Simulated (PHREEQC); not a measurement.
PHREEQC input (ion-association model, phreeqc.dat):

```
SOLUTION 1
  temp 25
  units mol/kgw
  pH 7 charge
  Br 0.07
  Mg 0.035
END
```

Output (species under 1e-10 mol/kgw left out):

```
Initial solution 1.

-----------------------------Solution composition------------------------------

	Elements           Molality       Moles

	Br                7.000e-02   7.000e-02
	Mg                3.500e-02   3.500e-02

----------------------------Description of solution----------------------------

                                       pH  =   6.599      Charge balance
                                       pe  =   4.000
    Specific Conductance (µS/cm,  25°C)  = 6947
                        Density (g/cm³)  =   1.00247
                               Volume (L)  =   1.00396
                        Activity of water  =   0.998
                 Ionic strength (mol/kgw)  =   1.050e-01
                       Mass of water (kg)  =   1.000e+00
                 Total alkalinity (eq/kg)  =   3.864e-18
                       Temperature (°C)  =  25.00
                  Electrical balance (eq)  =  -1.734e-14
 Percent error, 100*(Cat-|An|)/(Cat+|An|)  =  -0.00
                               Iterations  =   4
                                  Total H  = 1.110124e+02
                                  Total O  = 5.550622e+01

----------------------------Distribution of species----------------------------

                                               Log       Log       Log    mole V
   Species          Molality    Activity  Molality  Activity     Gamma  cm³/mol

   H+              3.061e-07   2.521e-07    -6.514    -6.599    -0.084      0.00
   OH-             5.289e-08   4.008e-08    -7.277    -7.397    -0.120     -3.72
   H2O             5.551e+01   9.982e-01     1.744    -0.001     0.000     18.07
Br            7.000e-02
   Br-             7.000e-02   5.246e-02    -1.155    -1.280    -0.125     24.82
Mg            3.500e-02
   Mg+2            3.500e-02   1.406e-02    -1.456    -1.852    -0.396    -21.12
   MgOH+           2.532e-07   2.022e-07    -6.596    -6.694    -0.098     (0)

------------------------------Saturation indices-------------------------------

  Phase               SI** log IAP   log K(298 K,   1 atm)

  H2(g)           -21.25    -24.35   -3.10  H2
  H2O(g)           -1.50     -0.00    1.50  H2O
  O2(g)           -40.80    -43.69   -2.89  O2

**For a gas, SI = log10(fugacity). Fugacity = pressure * phi / 1 atm.
  For ideal gases, phi = 1.
```

This is a speciation only: nothing precipitates in the calculation. Rows of some solids may be left out of the saturation table. The pe isn't typed and stays at its default of 4, so the indices of metals, sulfur and redox gases mean little.
